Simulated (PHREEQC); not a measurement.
0.1 mol of Celestite (SrSO4) is brought to equilibrium with 1 kg of water holding 5.1 mmol/kgw Na2SO4, with rising amounts of ZnBr2, at 20 °C. Oxygen alone is held at its pressure in air (log pO2 = -0.68). The system is closed to CO2. The run lets Celestite, Zn(OH)2-e, Zn4(OH)6SO4, Mirabilite, Goslarite precipitate or redissolve, and no other solid.

Model: ion-association model, wateq4f.dat, run in PHREEQC.

```csv
ZnBr2 added (mol),pH,dissolved Sr (mol/kgw),dissolved S (mol/kgw),Sr+2 (mol/kgw),Zn+2 (mol/kgw),ZnSO4 (mol/kgw)
0,7.13,0.000166,0.00527,0.000122,0,0
0.00833,5.81,0.000287,0.00539,0.000243,0.00677,0.00150
0.0167,5.66,0.000411,0.00551,0.000368,0.0145,0.00212
0.025,5.58,0.000528,0.00563,0.000485,0.0223,0.00247
0.0333,5.53,0.000637,0.00574,0.000594,0.0303,0.00272
0.0417,5.49,0.000741,0.00584,0.000699,0.0384,0.00291
0.05,5.46,0.000839,0.00594,0.000796,0.0464,0.00307
0.0583,5.43,0.000930,0.00603,0.000888,0.0544,0.00321
0.0667,5.41,0.00102,0.00612,0.000977,0.0626,0.00332
0.075,5.39,0.00110,0.00620,0.00106,0.0706,0.00343
0.0833,5.37,0.00118,0.00628,0.00114,0.0786,0.00353
0.0917,5.36,0.00126,0.00636,0.00121,0.0867,0.00361
0.1,5.34,0.00133,0.00643,0.00129,0.0947,0.00370
```
